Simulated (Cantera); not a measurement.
**Thermodynamics of titanium nitride, carbide and oxide coatings, feed Ti + C3H8 + NH3**

Feed: 1 mol Ti, 0.24 mol C3H8, 0.8 mol NH3, at 0.460 bar.

Method: chemical equilibrium by Gibbs-energy minimisation in Cantera with the NASA 1993 tables (ideal gas, pure condensed phases). Candidate condensed phases: C, C6H6, C7H8, C8H18, Ti, TiC, TiN; 93 gas species. Mutual solubility and eutectic melting of coexisting phases are not modelled. TiN, TiC: taken at fixed stoichiometry. Condensed phases not in the tables: solid solutions among these carbides, nitrides and lower oxides. Kinetics and transport are ignored.

From 1448 K to 1598 K the condensed part is C(graphite) + TiC(s) + TiN(s). From 1648 K to 2098 K the condensed part is TiC(s) + TiN(s).

```json
[
 {"T (K)": "1448", "x H2": "0.991", "x N2": "0.00744", "x H": "1.35e-5", "x CH4": "0.00151", "x HCN": "6.21e-5", "x HNC": "8.80e-7", "n C(graphite)": "0.484", "n TiC(s)": "0.232", "n TiN(s)": "0.768"},
 {"T (K)": "1498", "x H2": "0.982", "x N2": "0.0169", "x H": "2.51e-5", "x CH4": "0.00115", "x HCN": "0.000134", "x HNC": "2.25e-6", "n C(graphite)": "0.443", "n TiC(s)": "0.275", "n TiN(s)": "0.725"},
 {"T (K)": "1548", "x H2": "0.962", "x N2": "0.0364", "x H": "4.45e-5", "x CH4": "0.000874", "x HCN": "0.000275", "x HNC": "5.39e-6", "n C(graphite)": "0.354", "n TiC(s)": "0.364", "n TiN(s)": "0.636"},
 {"T (K)": "1598", "x H2": "0.924", "x N2": "0.0744", "x H": "7.55e-5", "x CH4": "0.000647", "x HCN": "0.000530", "x HNC": "1.21e-5", "n C(graphite)": "0.169", "n TiC(s)": "0.548", "n TiN(s)": "0.452"},
 {"T (K)": "1648", "x H2": "0.892", "x N2": "0.107", "x H": "0.000124", "x CH4": "0.000420", "x HCN": "0.000721", "x HNC": "1.88e-5", "n C(graphite)": "0", "n TiC(s)": "0.717", "n TiN(s)": "0.283"},
 {"T (K)": "1698", "x H2": "0.892", "x N2": "0.107", "x H": "0.000201", "x CH4": "0.000253", "x HCN": "0.000699", "x HNC": "2.08e-5", "n C(graphite)": "0", "n TiC(s)": "0.718", "n TiN(s)": "0.282"},
 {"T (K)": "1748", "x H2": "0.892", "x N2": "0.107", "x H": "0.000318", "x CH4": "0.000157", "x HCN": "0.000679", "x HNC": "2.28e-5", "n C(graphite)": "0", "n TiC(s)": "0.718", "n TiN(s)": "0.282"},
 {"T (K)": "1798", "x H2": "0.892", "x N2": "0.107", "x H": "0.000490", "x CH4": "9.98e-5", "x HCN": "0.000661", "x HNC": "2.50e-5", "n C(graphite)": "0", "n TiC(s)": "0.718", "n TiN(s)": "0.282"},
 {"T (K)": "1848", "x H2": "0.892", "x N2": "0.107", "x H": "0.000738", "x CH4": "6.53e-5", "x HCN": "0.000644", "x HNC": "2.72e-5", "n C(graphite)": "0", "n TiC(s)": "0.718", "n TiN(s)": "0.282"},
 {"T (K)": "1898", "x H2": "0.891", "x N2": "0.107", "x H": "0.00109", "x CH4": "4.37e-5", "x HCN": "0.000629", "x HNC": "2.94e-5", "n C(graphite)": "0", "n TiC(s)": "0.718", "n TiN(s)": "0.282"},
 {"T (K)": "1948", "x H2": "0.891", "x N2": "0.107", "x H": "0.00157", "x CH4": "2.99e-5", "x HCN": "0.000616", "x HNC": "3.18e-5", "n C(graphite)": "0", "n TiC(s)": "0.718", "n TiN(s)": "0.282"},
 {"T (K)": "1998", "x H2": "0.890", "x N2": "0.107", "x H": "0.00223", "x CH4": "2.08e-5", "x HCN": "0.000603", "x HNC": "3.42e-5", "n C(graphite)": "0", "n TiC(s)": "0.718", "n TiN(s)": "0.282"},
 {"T (K)": "2048", "x H2": "0.890", "x N2": "0.107", "x H": "0.00311", "x CH4": "1.48e-5", "x HCN": "0.000592", "x HNC": "3.66e-5", "n C(graphite)": "0", "n TiC(s)": "0.718", "n TiN(s)": "0.282"},
 {"T (K)": "2098", "x H2": "0.888", "x N2": "0.107", "x H": "0.00428", "x CH4": "1.07e-5", "x HCN": "0.000581", "x HNC": "3.91e-5", "n C(graphite)": "0", "n TiC(s)": "0.718", "n TiN(s)": "0.282"}
]
```
x: gas mole fraction; n: condensed amount in mol.
